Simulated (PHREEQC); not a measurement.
PHREEQC input (ion-association model, wateq4f.dat):

```
SOLUTION 1
  temp 20
  units mol/kgw
  pH 7 charge
  S(6) 0.088
  Zn 0.088
  Cl 0.0484
  Na 0.039
  Ni 0.0047
END
```

Output (species under 1e-10 mol/kgw left out):

```
Initial solution 1.

-----------------------------Solution composition------------------------------

	Elements           Molality       Moles

	Cl                4.840e-02   4.840e-02
	Na                3.900e-02   3.900e-02
	Ni                4.700e-03   4.700e-03
	S(6)              8.800e-02   8.800e-02
	Zn                8.800e-02   8.800e-02

----------------------------Description of solution----------------------------

                                       pH  =   5.457      Charge balance
                                       pe  =   4.000
                        Activity of water  =   0.996
                 Ionic strength (mol/kgw)  =   2.314e-01
                       Mass of water (kg)  =   1.000e+00
                 Total alkalinity (eq/kg)  =  -3.350e-17
                       Temperature (°C)  =  20.00
                  Electrical balance (eq)  =   1.642e-13
 Percent error, 100*(Cat-|An|)/(Cat+|An|)  =   0.00
                               Iterations  =   9
                                  Total H  = 1.110125e+02
                                  Total O  = 5.585823e+01

----------------------------Distribution of species----------------------------

                                               Log       Log       Log    mole V
   Species          Molality    Activity  Molality  Activity     Gamma  cm³/mol

   H+              4.397e-06   3.488e-06    -5.357    -5.457    -0.101      0.00
   OH-             2.783e-09   1.940e-09    -8.556    -8.712    -0.157     (0)
   H2O             5.551e+01   9.964e-01     1.744    -0.002     0.000     18.05
Cl            4.840e-02
   Cl-             4.675e-02   3.284e-02    -1.330    -1.484    -0.153     (0)
   ZnCl+           1.461e-03   1.036e-03    -2.835    -2.985    -0.149     (0)
   NiCl+           1.011e-04   7.508e-05    -3.995    -4.124    -0.129     (0)
   ZnCl2           3.309e-05   3.490e-05    -4.480    -4.457     0.023     (0)
   NiCl2           8.488e-06   8.952e-06    -5.071    -5.048     0.023     (0)
   ZnOHCl          4.320e-06   4.556e-06    -5.365    -5.341     0.023     (0)
   ZnCl3-          1.759e-06   1.247e-06    -5.755    -5.904    -0.149     (0)
   ZnCl4-2         6.905e-08   1.972e-08    -7.161    -7.705    -0.544     (0)
Na            3.900e-02
   Na+             3.721e-02   2.747e-02    -1.429    -1.561    -0.132     (0)
   NaSO4-          1.789e-03   1.322e-03    -2.747    -2.879    -0.131     (0)
Ni            4.700e-03
   Ni+2            2.990e-03   9.101e-04    -2.524    -3.041    -0.517     (0)
   NiSO4           1.597e-03   1.684e-03    -2.797    -2.774     0.023     (0)
   NiCl+           1.011e-04   7.508e-05    -3.995    -4.124    -0.129     (0)
   NiCl2           8.488e-06   8.952e-06    -5.071    -5.048     0.023     (0)
   Ni(SO4)2-2      3.079e-06   9.371e-07    -5.512    -6.028    -0.517     (0)
   NiOH+           3.380e-08   2.510e-08    -7.471    -7.600    -0.129     (0)
S(6)          8.800e-02
   SO4-2           3.547e-02   9.916e-03    -1.450    -2.004    -0.553     (0)
   ZnSO4           3.108e-02   3.278e-02    -1.508    -1.484     0.023     (0)
   Zn(SO4)2-2      9.028e-03   2.748e-03    -2.044    -2.561    -0.517     (0)
   NaSO4-          1.789e-03   1.322e-03    -2.747    -2.879    -0.131     (0)
   NiSO4           1.597e-03   1.684e-03    -2.797    -2.774     0.023     (0)
   HSO4-           4.194e-06   3.022e-06    -5.377    -5.520    -0.142     (0)
   Ni(SO4)2-2      3.079e-06   9.371e-07    -5.512    -6.028    -0.517     (0)
Zn            8.800e-02
   Zn+2            4.639e-02   1.466e-02    -1.334    -1.834    -0.500     (0)
   ZnSO4           3.108e-02   3.278e-02    -1.508    -1.484     0.023     (0)
   Zn(SO4)2-2      9.028e-03   2.748e-03    -2.044    -2.561    -0.517     (0)
   ZnCl+           1.461e-03   1.036e-03    -2.835    -2.985    -0.149     (0)
   ZnCl2           3.309e-05   3.490e-05    -4.480    -4.457     0.023     (0)
   ZnOHCl          4.320e-06   4.556e-06    -5.365    -5.341     0.023     (0)
   ZnOH+           4.205e-06   3.123e-06    -5.376    -5.505    -0.129     (0)
   ZnCl3-          1.759e-06   1.247e-06    -5.755    -5.904    -0.149     (0)
   ZnCl4-2         6.905e-08   1.972e-08    -7.161    -7.705    -0.544     (0)
   Zn(OH)2         1.429e-08   1.507e-08    -7.845    -7.822     0.023     (0)

------------------------------Saturation indices-------------------------------

  Phase               SI** log IAP   log K(293 K,   1 atm)

  Bianchite        -2.08     -3.85   -1.76  ZnSO4:6H2O
  Bunsenite        -4.88      7.87   12.75  NiO
  Goslarite        -1.85     -3.85   -2.00  ZnSO4:7H2O
  H2(g)           -18.91    -22.04   -3.13  H2
  H2O(g)           -1.64     -0.00    1.64  H2O
  Halite           -4.62     -3.04    1.57  NaCl
  Mirabilite       -3.79     -5.14   -1.35  Na2SO4:10H2O
  Morenosite       -2.66     -5.06   -2.40  NiSO4:7H2O
  Ni(OH)2          -2.55      7.87   10.42  Ni(OH)2
  Ni4(OH)6SO4     -13.43     18.57   32.00  Ni4(OH)6SO4
  O2(g)           -47.08    -49.94   -2.85  O2
  Retgersite       -3.00     -5.05   -2.05  NiSO4:6H2O
  Thenardite       -4.95     -5.13   -0.17  Na2SO4
  Zincite(c)       -2.33      9.08   11.41  ZnO
  Zincosite        -7.09     -3.84    3.25  ZnSO4
  Zn(OH)2-a        -3.37      9.08   12.45  Zn(OH)2
  Zn(OH)2-b        -2.67      9.08   11.75  Zn(OH)2
  Zn(OH)2-c        -3.12      9.08   12.20  Zn(OH)2
  Zn(OH)2-e        -2.42      9.08   11.50  Zn(OH)2
  Zn(OH)2-g        -2.63      9.08   11.71  Zn(OH)2
  Zn2(OH)2SO4      -2.26      5.24    7.50  Zn2(OH)2SO4
  Zn2(OH)3Cl       -3.98     11.22   15.20  Zn2(OH)3Cl
  Zn3O(SO4)2      -18.39      1.40   19.80  ZnO:2ZnSO4
  Zn4(OH)6SO4      -5.00     23.40   28.40  Zn4(OH)6SO4
  Zn5(OH)8Cl2      -6.99     31.51   38.50  Zn5(OH)8Cl2
  ZnCl2           -12.05     -4.80    7.25  ZnCl2
  ZnMetal         -36.05     -9.83   26.22  Zn
  ZnO(a)           -2.23      9.08   11.31  ZnO
  ZnSO4:H2O        -3.40     -3.84   -0.44  ZnSO4:H2O

**For a gas, SI = log10(fugacity). Fugacity = pressure * phi / 1 atm.
  For ideal gases, phi = 1.
```

This is a speciation only: nothing precipitates in the calculation. Rows of some solids may be left out of the saturation table. The pe isn't typed and stays at its default of 4, so the indices of metals, sulfur and redox gases mean little.
